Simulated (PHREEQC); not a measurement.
Copper plating or etch bath: an equilibrium model

Consider water at 59 °C with 0.061 mol/kgw Cu(BF4)2 and 0.00023 mol/kgw H2SO4. Closed to the air; pH follows from the charge balance.

Equilibrium calculation in PHREEQC: ion-association model, wateq4f.dat.

**Question.** Give the saturation index SI = log(IAP/K) of Tenorite (CuO), Cu(OH)2 (Cu(OH)2), Chalcanthite (CuSO4:5H2O), before anything precipitates. Which could form?

**Answer.** Tenorite -2.91; Cu(OH)2 -3.93; Chalcanthite -3.78. All of them are undersaturated. (pH 2.65.)

Constants without temperature data keep their 25 °C values here. Real BF4- forms and hydrolyses slowly; the run takes it at equilibrium.

A positive SI says that a solid can form, not how fast.
